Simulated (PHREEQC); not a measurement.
Part of a PHREEQC output (ion-association model, wateq4f.dat) (species under 1e-09 mol/kgw left out):

```
Initial solution 1.

-----------------------------Solution composition------------------------------

	Elements           Molality       Moles

	Cu(2)             9.300e-03   9.300e-03
	N(5)              1.860e-02   1.860e-02
	S(6)              1.700e-04   1.700e-04

----------------------------Description of solution----------------------------

                                       pH  =   3.531      Charge balance
                                       pe  =   4.000
                        Activity of water  =   1.000
                 Ionic strength (mol/kgw)  =   2.812e-02
                       Mass of water (kg)  =   1.000e+00
                 Total alkalinity (eq/kg)  =  -3.400e-04
                       Temperature (°C)  =  94.00
                  Electrical balance (eq)  =   3.258e-14
 Percent error, 100*(Cat-|An|)/(Cat+|An|)  =   0.00
                               Iterations  =   8
                                  Total H  = 1.110128e+02
                                  Total O  = 5.556271e+01

----------------------------Distribution of species----------------------------

                                               Log       Log       Log    mole V
   Species          Molality    Activity  Molality  Activity     Gamma  cm³/mol

   H+              3.423e-04   2.944e-04    -3.466    -3.531    -0.065      0.00
   OH-             1.782e-09   1.474e-09    -8.749    -8.832    -0.083     (0)
   H2O             5.551e+01   9.995e-01     1.744    -0.000     0.000     18.72
Cu(2)         9.300e-03
   Cu+2            9.223e-03   4.674e-03    -2.035    -2.330    -0.295     (0)
   CuSO4           6.509e-05   6.551e-05    -4.187    -4.184     0.003     (0)
   Cu2(OH)2+2      5.993e-06   2.871e-06    -5.222    -5.542    -0.320     (0)
   CuOH+           1.910e-07   1.587e-07    -6.719    -6.800    -0.081     (0)
   Cu(OH)2         1.118e-09   1.125e-09    -8.952    -8.949     0.003     (0)
N(5)          1.860e-02
   NO3-            1.860e-02   1.531e-02    -1.730    -1.815    -0.085     (0)
S(6)          1.700e-04
   SO4-2           9.505e-05   4.662e-05    -4.022    -4.331    -0.309     (0)
   CuSO4           6.509e-05   6.551e-05    -4.187    -4.184     0.003     (0)
   HSO4-           9.860e-06   8.224e-06    -5.006    -5.085    -0.079     (0)

------------------------------Saturation indices-------------------------------

  Phase               SI** log IAP   log K(367 K,   1 atm)

  Antlerite        -5.49      2.80    8.29  Cu3(OH)4SO4
  Brochantite      -7.81      7.53   15.34  Cu4(OH)6SO4
  Chalcanthite     -4.22     -6.66   -2.44  CuSO4:5H2O
  Cu(OH)2          -1.81      4.73    6.54  Cu(OH)2
  Cu2(OH)3NO3      -2.73      4.12    6.85  Cu2(OH)3NO3
  CuOCuSO4         -8.56     -1.93    6.63  CuO:CuSO4
  CuSO4            -7.17     -6.66    0.51  CuSO4
  H2(g)           -15.06    -18.45   -3.39  H2
  H2O(g)           -0.06     -0.00    0.06  H2O
  Langite          -3.80      7.53   11.33  Cu4(OH)6SO4:H2O
  O2(g)           -34.27    -37.39   -3.11  O2
  Tenorite         -0.79      4.73    5.52  CuO

**For a gas, SI = log10(fugacity). Fugacity = pressure * phi / 1 atm.
  For ideal gases, phi = 1.
```

### Question
What share of the S does its main species hold, and what mean charge does dissolved S carry?

### Answer
SO4-2 holds 56 % of the S; over all its species the charge per S is -1.18.

Precipitation was switched off in this run. Constants without temperature data keep their 25 °C values here. Rows of some solids may be left out of the saturation table. The pe isn't typed and stays at its default of 4, so the indices of metals, sulfur and redox gases mean little. Solids whose constants lack an enthalpy keep their 25 °C log K in the table.
